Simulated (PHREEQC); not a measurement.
PHREEQC input (ion-association model, wateq4f.dat):

```
SOLUTION 1
  temp 25
  units mol/kgw
  pH 7 charge
  S(6) 0.2048
  Cl 0.00081
  Li 0.00081
  Mg 0.2
END
```

Output (species under 1e-08 mol/kgw left out):

```
Initial solution 1.

-----------------------------Solution composition------------------------------

	Elements           Molality       Moles

	Cl                8.100e-04   8.100e-04
	Li                8.100e-04   8.100e-04
	Mg                2.000e-01   2.000e-01
	S(6)              2.048e-01   2.048e-01

----------------------------Description of solution----------------------------

                                       pH  =   2.630      Charge balance
                                       pe  =   4.000
                        Activity of water  =   0.995
                 Ionic strength (mol/kgw)  =   3.454e-01
                       Mass of water (kg)  =   1.000e+00
                 Total alkalinity (eq/kg)  =  -9.600e-03
                       Temperature (°C)  =  25.00
                  Electrical balance (eq)  =   2.493e-10
 Percent error, 100*(Cat-|An|)/(Cat+|An|)  =   0.00
                               Iterations  =  15
                                  Total H  = 1.110220e+02
                                  Total O  = 5.632542e+01

----------------------------Distribution of species----------------------------

                                               Log       Log       Log    mole V
   Species          Molality    Activity  Molality  Activity     Gamma  cm³/mol

   H+              3.015e-03   2.343e-03    -2.521    -2.630    -0.109      0.00
   H2O             5.551e+01   9.950e-01     1.744    -0.002     0.000     18.07
Cl            8.100e-04
   Cl-             8.100e-04   5.430e-04    -3.092    -3.265    -0.174     (0)
Li            8.100e-04
   Li+             7.431e-04   5.397e-04    -3.129    -3.268    -0.139     (0)
   LiSO4-          6.687e-05   4.706e-05    -4.175    -4.327    -0.153     (0)
Mg            2.000e-01
   MgSO4           1.141e-01   1.236e-01    -0.943    -0.908     0.035     (0)
   Mg+2            8.587e-02   2.639e-02    -1.066    -1.579    -0.512     (0)
S(6)          2.048e-01
   MgSO4           1.141e-01   1.236e-01    -0.943    -0.908     0.035     (0)
   SO4-2           8.402e-02   1.998e-02    -1.076    -1.700    -0.624     (0)
   HSO4-           6.585e-03   4.551e-03    -2.181    -2.342    -0.160     (0)
   LiSO4-          6.687e-05   4.706e-05    -4.175    -4.327    -0.153     (0)

------------------------------Saturation indices-------------------------------

  Phase               SI** log IAP   log K(298 K,   1 atm)

  Brucite         -13.16      3.68   16.84  Mg(OH)2
  Epsomite         -1.15     -3.29   -2.14  MgSO4:7H2O
  H2(g)           -13.26    -16.41   -3.15  H2
  H2O(g)           -1.51     -0.00    1.51  H2O
  O2(g)           -56.67    -59.56   -2.89  O2

**For a gas, SI = log10(fugacity). Fugacity = pressure * phi / 1 atm.
  For ideal gases, phi = 1.
```

No solid was allowed to form. Complexes and solids missing from the database can't appear. Rows of some solids may be left out of the saturation table. The pe isn't typed and stays at its default of 4, so the indices of metals, sulfur and redox gases mean little.
